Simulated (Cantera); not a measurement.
Reactions in the system N-O-Zr

Standard-state values (1 bar) from the NASA 1993 polynomials, evaluated with Cantera. Values are per mole of reaction as written; species without (g) are pure solids or liquids, kept so even where they would boil at 1 bar. ZrN: taken at fixed stoichiometry.

3 N2O(g) + 6 ZrO2 → 5 O3(g) + 6 ZrN

```
T (K)  ΔH° (kJ)  ΔS° (J/K)  ΔG° (kJ)  log10 K
-----  --------  ---------  --------  -------
300      4857.5      466.2    4717.6  -821.40
1025     4840.8      438.3    4391.5  -223.79
1075     4839.4      437.0    4369.6  -212.32
1125     4838.0      435.7    4347.8  -201.87
1175     4836.4      434.4    4326.1  -192.31
1225     4834.9      433.0    4304.4  -183.54
1275     4833.3      431.8    4282.8  -175.45
1325     4831.7      430.5    4261.2  -167.98
1375     4830.1      429.4    4239.7  -161.06
```

2 NO2(g) + Zr → 2 NO(g) + ZrO2

| T (K) | ΔH° (kJ) | ΔS° (J/K) | ΔG° (kJ) | log10 K | condensed phases |
|---|---|---|---|---|---|
| 300 | -983.3 | -47.2 | -969.1 | 168.74 | Zr(α), ZrO2(monoclinic) |
| 1025 | -974.7 | -31.2 | -942.7 | 48.04 | Zr(α), ZrO2(monoclinic) |
| 1075 | -974.4 | -30.9 | -941.2 | 45.73 | Zr(α), ZrO2(monoclinic) |
| 1125 | -974.1 | -30.7 | -939.6 | 43.63 | Zr(α), ZrO2(monoclinic) |
| 1175 | -977.7 | -33.8 | -938.0 | 41.70 | Zr(β), ZrO2(monoclinic) |
| 1225 | -977.2 | -33.4 | -936.3 | 39.92 | Zr(β), ZrO2(monoclinic) |
| 1275 | -976.7 | -33.0 | -934.6 | 38.29 | Zr(β), ZrO2(monoclinic) |
| 1325 | -976.2 | -32.6 | -933.0 | 36.78 | Zr(β), ZrO2(monoclinic) |
| 1375 | -975.7 | -32.3 | -931.3 | 35.38 | Zr(β), ZrO2(monoclinic) |
